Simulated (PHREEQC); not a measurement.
0.24 g of hydrous ferric oxide (600 m²/g; 0.2 weak and 0.005 strong sites per Fe, Dzombak-Morel constants, diffuse double layer) in 1 kg of water with 0.3 mol/kgw of an inert sodium salt and 0.00093 mol CdCl2, at 25 °C; the pH is set by adding NaOH or the inert anion's acid. O2 is buffered at 0.21 atm. No CO2 enters from the air. No solid was allowed to form.

Base run: PHREEQC, ion-association model, wateq4f.dat. Each further column changes one thing. The table gives surface charge σ (C/m²).

| pH | base | background salt from 0.3 to 0.03 mol/kgw | oxide from 0.24 to 1.2 g/kgw | 0.00049 mol/kgw NaF added |
|---|---|---|---|---|
| 4 | 0.349 | 0.275 | 0.349 | 0.262 |
| 4.67 | 0.304 | 0.197 | 0.304 | (withheld) |
| 5.33 | 0.232 | 0.130 | 0.232 | 0.187 |
| 6 | 0.157 | 0.079 | 0.157 | 0.133 |
| 6.67 | 0.103 | (withheld) | 0.101 | 0.091 |
| 7.33 | 0.090 | 0.041 | 0.073 | 0.084 |
| 8.67 | 0.093 | 0.039 | 0.014 | 0.092 |
| 9.33 | 0.091 | 0.038 | -0.018 | 0.091 |
| 10 | 0.083 | 0.033 | -0.053 | 0.083 |
| 10.67 | 0.057 | 0.021 | -0.086 | 0.057 |
| 11.33 | 0.017 | 0.006 | -0.109 | 0.017 |
| 12 | -0.029 | -0.012 | (withheld) | -0.029 |

Task: Some entries are withheld; supply them.

Result: 
- 4.67, 0.00049 mol/kgw NaF added: 0.234
- 6.67, background salt from 0.3 to 0.03 mol/kgw: 0.049
- 12, oxide from 0.24 to 1.2 g/kgw: -0.121

In at least one series the solution becomes supersaturated in solids that the run did not let form, among them Cd(OH)2.
